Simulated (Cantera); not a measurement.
A closed system holds: 1 mol SiH2Cl2, 0.079 mol C3H8, a varied amount of H2, held at 2.30 mbar.

These are equilibrium values from Cantera (NASA tables, ideal gas, pure condensed phases), not measurements of a reactor. Candidate condensed phases: C, C6H6, C7H8, C8H18, Si, SiC; 109 gas species. Mutual solubility and eutectic melting of coexisting phases are not modelled. The tables' values for SiCl3 are old estimates. Equilibrium is a limit: real reactors are often held back by kinetics, nucleation or transport.

Question: What condenses at these points (T in K, n(H2) in mol): (2448, 18); (2148, 3.5); (2248, 2); (1748, 1.1); (2048, 2); (1748, 170)?

Answer: 
```json
[
 {"T (K)": "2448", "n(H2) in mol": "18", "condensed phases": "gas only", "Si condensed (%)": "0.0"},
 {"T (K)": "2148", "n(H2) in mol": "3.5", "condensed phases": "SiC", "Si condensed (%)": "21.9"},
 {"T (K)": "2248", "n(H2) in mol": "2", "condensed phases": "SiC", "Si condensed (%)": "19.2"},
 {"T (K)": "1748", "n(H2) in mol": "1.1", "condensed phases": "Si + SiC", "Si condensed (%)": "32.3"},
 {"T (K)": "2048", "n(H2) in mol": "2", "condensed phases": "Si + SiC", "Si condensed (%)": "24.2"},
 {"T (K)": "1748", "n(H2) in mol": "170", "condensed phases": "Si + SiC", "Si condensed (%)": "80.3"}
]
```
